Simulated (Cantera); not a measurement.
Standard-state values (1 bar) from the NASA 1993 polynomials, evaluated with Cantera. Values are per mole of reaction as written; species without (g) are pure solids or liquids, kept so even where they would boil at 1 bar.

Between 300 and 2073 K, where is each reaction favourable under standard conditions?
- NH₃(g) + BF₃(g) ⇌ 3 H(g) + B + NF₃(g)


- NH₃(g) + BF₃(g) ⇌ 3 H(g) + B + NF₃(g): ΔG° is 1655 kJ at 300 K and 1275 kJ at 2073 K; it stays positive (K < 1). ΔH° is 1764 kJ and ΔS° 236 J/K at 2073 K.
